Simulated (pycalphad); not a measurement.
**Effect of Cu content in Mg-Al-Cu-Si**

Computed with pycalphad from the COST 507 light-alloy database (1999), at 1 atm. These are 1990s assessments: newer ones move some temperatures and phases. Not assessed as a whole: an extrapolation from subsystems, which can miss ternary compounds. Amounts are mole fractions of atoms. Kinetics are ignored, which matters at the lower temperatures.

| alloy | liquidus (K) | first solid | solidus (K) | phases at 370 K |
|---|---|---|---|---|
| Mg-0.55Al-0.22Cu-5.99Si (at.%) | 1081 | MG2SI | 788 | hcp 0.81, MG2SI 0.18, QPHASE 0.01, LAVES_C36 under 0.01 |
| Mg-0.55Al-0.33Cu-5.99Si (at.%) | 1080 | MG2SI | 786 | hcp 0.81, MG2SI 0.18, LAVES_C36 0.01, QPHASE under 0.01 |
| Mg-0.55Al-0.44Cu-5.99Si (at.%) | 1078 | MG2SI | 784 | hcp 0.81, MG2SI 0.18, LAVES_C36 0.01 |
| Mg-0.55Al-0.66Cu-5.99Si (at.%) | 1076 | MG2SI | 777 | hcp 0.80, MG2SI 0.18, LAVES_C36 0.02 |

Database names, with the compositions (at.%) that they take in these runs: MG2SI: Mg 67 Si 33; LAVES_C36: Cu 31-37 Al 30-36 Mg 33; QPHASE: Al 44 Mg 38 Cu 19.
